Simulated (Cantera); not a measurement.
A freely propagating, adiabatic, planar premixed flame of C2H6 : O2 : N2 = 1 : 4.93 : 24.2 (molar parts), equivalence ratio 0.71, unburnt at 600 K and 0.280 bar; mixture-averaged transport, grid criteria slope 0.08 and curve 0.16, no radiation.

Cantera simulation using GRI-Mech 3.0 (53 species, 325 reactions); the numbers are that mechanism's predictions, not measurements. Burning velocities carry a grid error of a few per cent, more on coarse grids.

### Question
What does this change do: 0.19 parts H2 added?

### Answer
```csv
quantity,before,after
laminar burning velocity,85.1 cm/s,92.3 cm/s
thermal thickness,1.40 mm,1.33 mm
peak x(H2O2),5.72e-5,4.44e-5
peak x(CO),0.0352,0.0360
peak x(OH),0.00508,0.00545
```

### Question
What does this change do: 0.37 parts CO2 added?

### Answer
| quantity | before | after |
|---|---|---|
| laminar burning velocity | 85.1 cm/s | 79.8 cm/s |
| thermal thickness | 1.40 mm | 1.46 mm |
| peak x(H2O2) | 5.72e-5 | 6.26e-5 |
| peak x(CO) | 0.0352 | 0.0347 |
| peak x(OH) | 0.00508 | 0.00475 |
